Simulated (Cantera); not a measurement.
Feed: 1 mol Ti(NMe2)4, 0.31 mol H2O, equilibrated at 12000 Pa.

Method: chemical equilibrium by Gibbs-energy minimisation in Cantera with the NASA 1993 tables (ideal gas, pure condensed phases). Candidate condensed phases: C, C6H6, C7H8, C8H18, H2O, Ti, TiC, TiN, TiO, TiO2, Ti2O3, Ti3O5, Ti4O7; 139 gas species. The feed counts by its element totals alone. TiN: taken at fixed stoichiometry. Rates play no part. All values below are at 950 °C.

Base state: H2 0.870, N2 0.106, CO 0.0219, CH4 0.00121, H2O 4.60e-5, HCN 2.91e-5 (mole fractions); condensed: C(graphite) + TiN(s).

Problem. What changes in the equilibrium state with this change: pressure from 12000 Pa to 1000 Pa?

Solution. 
```
species            before     after
----------------  -------  --------
H2                  0.870     0.872
N2                  0.106     0.106
CO                 0.0219    0.0220
CH4               0.00121  0.000101
H2O               4.60e-5   3.84e-6
HCN               2.91e-5   2.91e-5
C(graphite), mol     7.67      7.69
TiN(s), mol          1.00      1.00
```
